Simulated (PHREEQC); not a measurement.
Dissolve 0.053 mol HCl, 0.29 mol Li2SO4 and 4.5e-05 mol Fe2(SO4)3 per kg of water at 73 °C. Closed to the air; pH follows from the charge balance.

Model: ion-association model, phreeqc.dat, run in PHREEQC.

Task: Give the saturation index SI = log(IAP/K) of Goethite (FeOOH), Hematite (Fe2O3), before anything precipitates. Which could form?

Result: Goethite +2.33; Hematite +6.86. Supersaturated: Goethite, Hematite. (pH 2.41.)

Away from 25 °C the constants follow the database's enthalpies or fits; those with neither stay at their 25 °C values.
